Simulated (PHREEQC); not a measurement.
Solution (25 °C): 0.0025 mol NaAsO2, 0.082 mol H3PO4 and 0.001 mol ZnSO4 per kg of water. Closed to the air; pH follows from the charge balance.

All values are PHREEQC results (ion-association model, wateq4f.dat), not measurements.

* **pH**: 1.73
* **ionic strength**: 0.0272 mol/kgw
* **total alkalinity**: -79.5 meq/kg

```json
[
 {"species": "H3PO4", "molality": "0.0576", "activity": "0.0580", "log γ": "0.003"},
 {"species": "H2PO4-", "molality": "0.0244", "activity": "0.0210", "log γ": "-0.065"},
 {"species": "H+", "molality": "0.0214", "activity": "0.0187", "log γ": "-0.057"},
 {"species": "Na+", "molality": "0.00250", "activity": "0.00214", "log γ": "-0.067"},
 {"species": "H3AsO3", "molality": "0.00247", "activity": "0.00249", "log γ": "0.003"},
 {"species": "Zn+2", "molality": "0.000969", "activity": "0.000540", "log γ": "-0.254"},
 {"species": "HSO4-", "molality": "0.000518", "activity": "0.000443", "log γ": "-0.068"},
 {"species": "SO4-2", "molality": "0.000448", "activity": "0.000243", "log γ": "-0.266"},
 {"species": "ZnSO4", "molality": "3.06e-5", "activity": "3.08e-5", "log γ": "0.003"}
]
```

This is a speciation only: nothing precipitates in the calculation. H3PO4, which wateq4f.dat lacks, is added to it with the constant of phreeqc.dat. The database has no phosphate complexes of Zn.
